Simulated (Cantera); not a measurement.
Input (Python, Cantera) and output of one run.

```python
import numpy as np
import cantera as ct

gas_names = [...]  # 123 gases of nasa_gas.yaml made of C, H, O, Si
cond_names = """
    C(gr) C6H6(L) C7H8(L) C8H18(L),n-octa H2O(s) H2O(L) Si(cr) Si(L) SiC(b) SiO2(Lqz) SiO2(hqz) SiO2(L)
""".split()


# ... load() reads the species with a 1 bar reference pressure and builds the phases ...
atoms = {
    'SiO2': {'Si': 1, 'O': 2},
    'CH4': {'C': 1, 'H': 4},
    'H2': {'H': 2},
    'C': {'C': 1},
}
top_T = {'C(gr)': 4500, 'SiC(b)': 3050}  # K; cautious upper limits of use, not melting points


# ... equilibrate(T, P, feed) seeds the gas with the atoms and calls Mixture.equilibrate('TP', solver="vcs", rtol=1e-11, max_steps=5000) ...
results = []
P = 25000  # Pa
for T in [1848, 1873, 1898, 1923, 1948, 1973, 1998, 2023, 2048, 2073, 2098, 2123, 2148, 2173]:
    for m in [0.45, 0.82, 1.2, 1.6, 1.9, 2.3, 2.7]:
        feed = {'SiO2': 1, 'CH4': 0.33, 'H2': m, 'C': 0.67}  # mol
        mix = equilibrate(T, P, feed)
        results.append((T, P, feed, dict(zip(mix.species_names, mix.species_moles))))

for T, P, feed, n in results:
    print(f"{T:7g} {feed['H2']:10.4g}  " + (" + ".join(c for c in cond_names if n.get(c, 0) > 1e-12) or "gas only"))
```

It prints:

```
   1848       0.45  SiC(b) + SiO2(L)
   1848       0.82  SiC(b) + SiO2(L)
   1848        1.2  SiC(b) + SiO2(L)
   1848        1.6  SiC(b) + SiO2(L)
   1848        1.9  SiC(b) + SiO2(L)
   1848        2.3  SiC(b) + SiO2(L)
   1848        2.7  SiC(b) + SiO2(L)
   1873       0.45  SiC(b) + SiO2(L)
   1873       0.82  SiC(b) + SiO2(L)
   1873        1.2  SiC(b) + SiO2(L)
   1873        1.6  SiC(b)
   1873        1.9  SiC(b)
   1873        2.3  SiC(b)
   1873        2.7  SiC(b)
   1898       0.45  SiC(b) + SiO2(L)
   1898       0.82  SiC(b)
   1898        1.2  SiC(b)
   1898        1.6  SiC(b)
   1898        1.9  SiC(b)
   1898        2.3  SiC(b)
   1898        2.7  SiC(b)
   1923       0.45  SiC(b)
   1923       0.82  SiC(b)
   1923        1.2  SiC(b)
   1923        1.6  gas only
   1923        1.9  gas only
   1923        2.3  gas only
   1923        2.7  gas only
   1948       0.45  gas only
   1948       0.82  gas only
   1948        1.2  gas only
   1948        1.6  gas only
   1948        1.9  gas only
   1948        2.3  gas only
   1948        2.7  gas only
   1973       0.45  gas only
   1973       0.82  gas only
   1973        1.2  gas only
   1973        1.6  gas only
   1973        1.9  gas only
   1973        2.3  gas only
   1973        2.7  gas only
   1998       0.45  gas only
   1998       0.82  gas only
   1998        1.2  gas only
   1998        1.6  gas only
   1998        1.9  gas only
   1998        2.3  gas only
   1998        2.7  gas only
   2023       0.45  gas only
   2023       0.82  gas only
   2023        1.2  gas only
   2023        1.6  gas only
   2023        1.9  gas only
   2023        2.3  gas only
   2023        2.7  gas only
   2048       0.45  gas only
   2048       0.82  gas only
   2048        1.2  gas only
   2048        1.6  gas only
   2048        1.9  gas only
   2048        2.3  gas only
   2048        2.7  gas only
   2073       0.45  gas only
   2073       0.82  gas only
   2073        1.2  gas only
   2073        1.6  gas only
   2073        1.9  gas only
   2073        2.3  gas only
   2073        2.7  gas only
   2098       0.45  gas only
   2098       0.82  gas only
   2098        1.2  gas only
   2098        1.6  gas only
   2098        1.9  gas only
   2098        2.3  gas only
   2098        2.7  gas only
   2123       0.45  gas only
   2123       0.82  gas only
   2123        1.2  gas only
   2123        1.6  gas only
   2123        1.9  gas only
   2123        2.3  gas only
   2123        2.7  gas only
   2148       0.45  gas only
   2148       0.82  gas only
   2148        1.2  gas only
   2148        1.6  gas only
   2148        1.9  gas only
   2148        2.3  gas only
   2148        2.7  gas only
   2173       0.45  gas only
   2173       0.82  gas only
   2173        1.2  gas only
   2173        1.6  gas only
   2173        1.9  gas only
   2173        2.3  gas only
   2173        2.7  gas only
```

Cantera equilibrium calculation (NASA polynomials, part measured and part estimated; ideal gas, pure solids and liquids). Mutual solubility and eutectic melting of coexisting phases are not modelled. The tables hold silica as quartz up to 1696 K and as liquid above; real silica turns to tridymite and cristobalite and melts near 1996 K.
